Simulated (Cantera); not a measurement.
Gas-phase reforming

An isothermal, constant-pressure homogeneous reactor starts with 18.8 % CH₄, 76.9 % CO₂, 4.32 % N₂, at 1723 K and 0.132 atm.

Computed with Cantera and GRI-Mech 3.0 (53 species, 325 reactions).

```csv
t (s),x CH₄,x CO₂,x C₂H₄,x CH₂O,x CH₂,x O
2.00e-5,0.188,0.769,2.12e-9,6.13e-10,1.80e-10,1.83e-11
8.66e-5,0.187,0.769,2.44e-7,2.37e-8,2.78e-9,1.91e-11
0.000375,0.187,0.769,2.03e-5,1.28e-6,4.35e-8,2.45e-11
0.00162,0.183,0.767,0.00111,4.48e-5,4.40e-7,1.39e-10
0.00702,0.141,0.735,0.00775,9.81e-5,8.57e-7,8.32e-10
0.0304,0.0672,0.611,0.00170,5.54e-5,6.24e-7,1.10e-9
0.132,0.0104,0.419,0.000165,3.89e-5,7.36e-7,2.60e-9
0.570,0.00374,0.301,2.31e-5,7.98e-6,2.63e-7,6.14e-9
2.47,0.000369,0.246,3.40e-7,3.62e-7,1.18e-8,1.13e-8
10.7,1.47e-11,0.244,<1e-12,2.38e-9,<1e-12,2.09e-8
46.2,1.47e-11,0.244,<1e-12,2.38e-9,<1e-12,2.09e-8
200,1.47e-11,0.244,<1e-12,2.38e-9,<1e-12,2.09e-8
```
x: mole fraction; the columns are a selection and need not sum to one.

Equilibrium at this temperature and pressure: CH₄ 1.57e-11, CO₂ 0.244, C₂H₄ <1e-12, CH₂O 2.38e-9, CH₂ <1e-12, O 2.09e-8 (gas phase only).
